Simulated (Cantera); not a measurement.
Reactions in the system Cr-H-N-O

Standard-state values (1 bar) from the NASA 1993 polynomials, evaluated with Cantera. Values are per mole of reaction as written; species without (g) are pure solids or liquids, kept so even where they would boil at 1 bar.

3 H2O2(g) + 2 CrN = 2 NH3(g) + 2 Cr + 2 O3(g)

```json
[
 {"T (K)": "300", "ΔH° (kJ)": "835.2", "ΔS° (J/K)": "132.6", "ΔG° (kJ)": "795.4", "log10 K": "-138.49"},
 {"T (K)": "1000", "ΔH° (kJ)": "825.1", "ΔS° (J/K)": "112.4", "ΔG° (kJ)": "712.7", "log10 K": "-37.23"},
 {"T (K)": "1025", "ΔH° (kJ)": "824.9", "ΔS° (J/K)": "112.3", "ΔG° (kJ)": "709.9", "log10 K": "-36.17"},
 {"T (K)": "1050", "ΔH° (kJ)": "824.8", "ΔS° (J/K)": "112.1", "ΔG° (kJ)": "707.1", "log10 K": "-35.17"},
 {"T (K)": "1075", "ΔH° (kJ)": "824.7", "ΔS° (J/K)": "112.0", "ΔG° (kJ)": "704.2", "log10 K": "-34.22"},
 {"T (K)": "1100", "ΔH° (kJ)": "824.6", "ΔS° (J/K)": "111.9", "ΔG° (kJ)": "701.4", "log10 K": "-33.31"},
 {"T (K)": "1125", "ΔH° (kJ)": "824.5", "ΔS° (J/K)": "111.8", "ΔG° (kJ)": "698.7", "log10 K": "-32.44"},
 {"T (K)": "1150", "ΔH° (kJ)": "824.4", "ΔS° (J/K)": "111.7", "ΔG° (kJ)": "695.9", "log10 K": "-31.61"}
]
```
